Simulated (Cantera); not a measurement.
Source: NASA polynomial tables (part measured, part estimated), evaluated in Cantera. Values are per mole of reaction as written; species without (g) are pure solids or liquids, kept so even where they would boil at 1 bar.

2 Si₂N₂O + Si(g) → 2 SiO(g) + Si₃N₄

```
T (K)  ΔH° (kJ)  ΔS° (J/K)  ΔG° (kJ)  log10 K
-----  --------  ---------  --------  -------
375         ___        ___       ___      ___
475       495.9      267.7     368.8   -40.55
575         ___        ___       ___      ___
675       487.9      253.7     316.7   -24.51
775         ___        ___       ___      ___
875       480.9      244.5     267.0   -15.94
975       478.1      241.4     242.7   -13.00
1075      475.3      238.7     218.7   -10.62
1175        ___        ___       ___      ___
```

**Question.** Complete the blanks.

**Answer.** 
- 375, ΔH° (kJ): 498.7
- 375, ΔS° (J/K): 274.1
- 375, ΔG° (kJ): 395.9
- 375, log10 K: -55.14
- 575, ΔH° (kJ): 492.0
- 575, ΔS° (J/K): 260.3
- 575, ΔG° (kJ): 342.4
- 575, log10 K: -31.10
- 775, ΔH° (kJ): 484.1
- 775, ΔS° (J/K): 248.4
- 775, ΔG° (kJ): 291.6
- 775, log10 K: -19.65
- 1175, ΔH° (kJ): 472.6
- 1175, ΔS° (J/K): 236.4
- 1175, ΔG° (kJ): 194.9
- 1175, log10 K: -8.66
